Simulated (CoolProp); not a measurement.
The fluid at 305.18 K and 0.0728 MPa is throttled through a valve to 0.0109 MPa with no heat exchange. The same conditions are run with several fluids, on thermodynamics alone (safety and materials aside).

The numbers come from the reference Helmholtz-energy equation of state of each fluid (chlorine: Thol 2021; CHF3 (R23): Penoncello 2003; R124: de Vries 1995; propane: Lemmon 2009; propyne: Polt 1992) in CoolProp. The equations of Platzer and Polt are older, rougher fits.

| fluid | temperature change (K) | final density (kg/m³) |
|---|---|---|
| chlorine | (withheld) | (withheld) |
| CHF3 (R23) | (withheld) | (withheld) |
| R124 | -1.3 | (withheld) |
| propane | (withheld) | (withheld) |
| propyne | -1.3 | (withheld) |

Q: Fill in the missing entries.

A: 
- chlorine, temperature change (K): -1.7
- chlorine, final density (kg/m³): 0.307
- CHF3 (R23), temperature change (K): -0.7
- CHF3 (R23), final density (kg/m³): 0.302
- R124, final density (kg/m³): 0.590
- propane, temperature change (K): -1.0
- propane, final density (kg/m³): 0.190
- propyne, final density (kg/m³): 0.173
